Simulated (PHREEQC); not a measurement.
PHREEQC input (ion-association model, wateq4f.dat):

```
SOLUTION 1
  temp 25
  units mol/kgw
  pH 7 charge
  C(4) 0.022
  K 0.214
  N(5) 0.17
  S(6) 3.6e-05
  Cu(2) 3.6e-05
END
```

Output (species under 1e-08 mol/kgw left out):

```
Initial solution 1.

-----------------------------Solution composition------------------------------

	Elements           Molality       Moles

	C(4)              2.200e-02   2.200e-02
	Cu(2)             3.600e-05   3.600e-05
	K                 2.140e-01   2.140e-01
	N(5)              1.700e-01   1.700e-01
	S(6)              3.600e-05   3.600e-05

----------------------------Description of solution----------------------------

                                       pH  =  11.032      Charge balance
                                       pe  =   4.000
                        Activity of water  =   0.993
                 Ionic strength (mol/kgw)  =   2.344e-01
                       Mass of water (kg)  =   1.000e+00
                 Total alkalinity (eq/kg)  =   4.400e-02
                       Total CO2 (mol/kg)  =   2.200e-02
                       Temperature (°C)  =  25.00
                  Electrical balance (eq)  =   8.485e-17
 Percent error, 100*(Cat-|An|)/(Cat+|An|)  =   0.00
                               Iterations  =  11
                                  Total H  = 1.110157e+02
                                  Total O  = 5.608397e+01

----------------------------Distribution of species----------------------------

                                               Log       Log       Log    mole V
   Species          Molality    Activity  Molality  Activity     Gamma  cm³/mol

   OH-             1.542e-03   1.070e-03    -2.812    -2.971    -0.159     (0)
   H2O             5.551e+01   9.931e-01     1.744    -0.003     0.000     18.07
C(4)          2.200e-02
   CO3-2           2.039e-02   5.997e-03    -1.691    -2.222    -0.531     (0)
   HCO3-           1.614e-03   1.188e-03    -2.792    -2.925    -0.133     (0)
   Cu(CO3)2-2      1.271e-07   3.821e-08    -6.896    -7.418    -0.522     (0)
   CO2             2.369e-08   2.500e-08    -7.625    -7.602     0.023     (0)
Cu(2)         3.600e-05
   Cu(OH)2         3.552e-05   3.749e-05    -4.449    -4.426     0.023     (0)
   Cu(OH)3-        3.261e-07   2.414e-07    -6.487    -6.617    -0.131     (0)
   Cu(CO3)2-2      1.271e-07   3.821e-08    -6.896    -7.418    -0.522     (0)
   Cu(OH)4-2       1.713e-08   5.148e-09    -7.766    -8.288    -0.522     (0)
K             2.140e-01
   K+              2.140e-01   1.497e-01    -0.670    -0.825    -0.155     (0)
   KSO4-           1.017e-05   7.491e-06    -4.993    -5.125    -0.133     (0)
N(5)          1.700e-01
   NO3-            1.700e-01   1.157e-01    -0.770    -0.937    -0.167     (0)
S(6)          3.600e-05
   SO4-2           2.583e-05   7.121e-06    -4.588    -5.147    -0.560     (0)
   KSO4-           1.017e-05   7.491e-06    -4.993    -5.125    -0.133     (0)

------------------------------Saturation indices-------------------------------

  Phase               SI** log IAP   log K(298 K,   1 atm)

  Antlerite        -7.73      0.56    8.29  Cu3(OH)4SO4
  Azurite          -3.89     -0.14    3.75  Cu3(OH)2(CO3)2
  Brochantite      -5.53      9.81   15.34  Cu4(OH)6SO4
  Chalcanthite    -15.33    -17.97   -2.64  CuSO4:5H2O
  CO2(g)           -6.13     -7.60   -1.47  CO2
  Cu(OH)2           0.61      9.25    8.64  Cu(OH)2
  Cu2(OH)3NO3      -2.70      6.54    9.24  Cu2(OH)3NO3
  CuCO3            -5.40    -15.03   -9.63  CuCO3
  CuOCuSO4        -20.22     -8.69   11.53  CuO:CuSO4
  CuSO4           -20.96    -17.95    3.01  CuSO4
  H2(g)           -30.06    -33.21   -3.15  H2
  H2O(g)           -1.51     -0.00    1.51  H2O
  Langite          -6.98      9.81   16.79  Cu4(OH)6SO4:H2O
  Malachite        -0.59      4.56    5.15  Cu2(OH)2CO3
  O2(g)           -23.07    -25.96   -2.89  O2
  Tenorite          1.64      9.26    7.62  CuO

**For a gas, SI = log10(fugacity). Fugacity = pressure * phi / 1 atm.
  For ideal gases, phi = 1.
```

This is a speciation only: nothing precipitates in the calculation. Saturation is exceeded, for instance for Cu(OH)2, Tenorite (slow to form); the values hold only as long as no solid forms. The database's constant for dissolved Cu(OH)2 is higher than later reviews accept. Rows of some solids may be left out of the saturation table. The pe isn't typed and stays at its default of 4, so the indices of metals, sulfur and redox gases mean little.
